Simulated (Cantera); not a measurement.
A freely propagating, adiabatic, planar premixed flame of CH4 : H2 : O2 : N2 = 1 : 0.45 : 2.62 : 9.84 (molar parts), equivalence ratio 0.85, unburnt at 700 K and 750 Torr; mixture-averaged transport, grid criteria slope 0.08 and curve 0.16, no radiation.

Cantera simulation using GRI-Mech 3.0 (53 species, 325 reactions); the numbers are that mechanism's predictions, not measurements. Burning velocities carry a grid error of a few per cent, more on coarse grids.

x: mole fraction of selected species; z is measured from the peak of heat release.

| z (mm) | T (K) | u (m/s) | x CH4 | x H2 | x O2 | x HO2 | x CH2O | x H2O2 |
|---|---|---|---|---|---|---|---|---|
| -0.878 | 700 | 2.07 | 0.0719 | 0.0322 | 0.188 | 1.17e-7 | 3.47e-8 | <1e-8 |
| -0.585 | 701 | 2.08 | 0.0719 | 0.0320 | 0.188 | 2.09e-6 | 8.81e-7 | ___ |
| -0.439 | 704 | 2.09 | 0.0717 | 0.0316 | 0.188 | 1.23e-5 | 6.84e-6 | ___ |
| -0.293 | 732 | 2.17 | 0.0702 | 0.0307 | 0.187 | 7.00e-5 | 6.72e-5 | ___ |
| -0.146 | 985 | 2.93 | 0.0559 | 0.0291 | 0.168 | 0.000150 | 0.000550 | ___ |
| -0.0732 | 1335 | 4.01 | 0.0337 | 0.0276 | 0.136 | 0.000204 | 0.000971 | ___ |
| 0 | 1704 | 5.16 | 0.00943 | 0.0234 | 0.0907 | 0.000156 | 0.000768 | ___ |
| 0.0732 | 1872 | 5.68 | 0.000943 | 0.0164 | 0.0614 | 3.47e-5 | 0.000159 | ___ |
| 0.146 | 1922 | 5.82 | 5.14e-5 | 0.0125 | 0.0500 | 1.38e-5 | 1.10e-5 | ___ |
| 0.293 | 1978 | 5.95 | 2.52e-7 | 0.0111 | 0.0437 | 1.02e-5 | 6.04e-8 | ___ |
| 0.585 | 2053 | 6.14 | <1e-8 | 0.0103 | 0.0400 | 7.76e-6 | <1e-8 | ___ |
| 1.17 | 2139 | 6.37 | <1e-8 | 0.00827 | 0.0373 | 5.49e-6 | <1e-8 | ___ |
| 2.34 | 2224 | 6.58 | <1e-8 | 0.00588 | 0.0348 | 3.81e-6 | <1e-8 | ___ |

Problem. Fill in the missing entries.

Solution. 
- -0.585, x H2O2: 7.52e-8
- -0.439, x H2O2: 4.67e-7
- -0.293, x H2O2: 3.18e-6
- -0.146, x H2O2: 1.08e-5
- -0.0732, x H2O2: 8.50e-6
- 0, x H2O2: 1.45e-6
- 0.0732, x H2O2: 5.22e-7
- 0.146, x H2O2: 4.15e-7
- 0.293, x H2O2: 3.54e-7
- 0.585, x H2O2: 2.74e-7
- 1.17, x H2O2: 2.04e-7
- 2.34, x H2O2: 1.57e-7
